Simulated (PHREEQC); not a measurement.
Synthetic water in mg/L, 20 °C, pH 6.49, pe -0.4:

| constituent | mg/L |
|---|---|
| Na | 1920 |
| K | 324 |
| Ca | 583 |
| Mg | 57.3 |
| Cl | 4160 |
| S(6) as SO4 | 188 |
| Alkalinity as HCO3 | 335 |
| Zn | 23.6 |
| Fe(2) | 18.9 |
| Li | 20 |
| Ba | 2.75 |

Valence states are taken as typed.

Computed with PHREEQC (ion-association model, phreeqc.dat).

Precipitation was switched off in this run.

Question: Order these C species by the share of C that they hold, largest first: ZnHCO3+, HCO3-, NaHCO3, CO2, CaHCO3+.

Answer: HCO3- (59 %), CO2 (34 %), CaHCO3+ (3.4 %), NaHCO3 (1.6 %), ZnHCO3+ (0.66 %)

Question: Order these Fe species by the share of Fe that they hold, largest first: FeCO3, Fe+2, FeSO4, FeCl+, FeHCO3+.

Answer: Fe+2 (79 %), FeHCO3+ (14 %), FeCl+ (4.5 %), FeSO4 (2.0 %), FeCO3 (0.33 %)

The pH is 6.49 and the ionic strength 0.146 mol/kgw. The solution is supersaturated, for example in Barite, Siderite, so a real one may precipitate; this is no full list. The database's zinc carbonate complexes are estimates, stronger than later reviews accept.
